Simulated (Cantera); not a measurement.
**Reactions in the system N-Nb-O**

Source: NASA polynomial tables (part measured, part estimated), evaluated in Cantera. Values are per mole of reaction as written; species without (g) are pure solids or liquids, kept so even where they would boil at 1 bar. NbO: taken at fixed stoichiometry.

2 NbO + 2 NO(g) ⇌ N2(g) + 2 NbO2

```
T (K)  ΔH° (kJ)  ΔS° (J/K)  ΔG° (kJ)  log10 K  condensed phases
-----  --------  ---------  --------  -------  ----------------
1500     -898.1     -174.7    -636.1    22.15   NbO(s), NbO2(s)
1700     -895.1     -172.8    -601.4    18.48   NbO(s), NbO2(s)
1900     -892.9     -171.5    -566.9    15.59   NbO(s), NbO2(s)
2100     -891.4     -170.8    -532.7    13.25   NbO(s), NbO2(s)
2300     -874.5     -161.8    -502.3    11.41   NbO(l), NbO2(l)
2500     -869.5     -159.7    -470.2     9.82   NbO(l), NbO2(l)
2700     -864.5     -157.8    -438.4     8.48   NbO(l), NbO2(l)
```
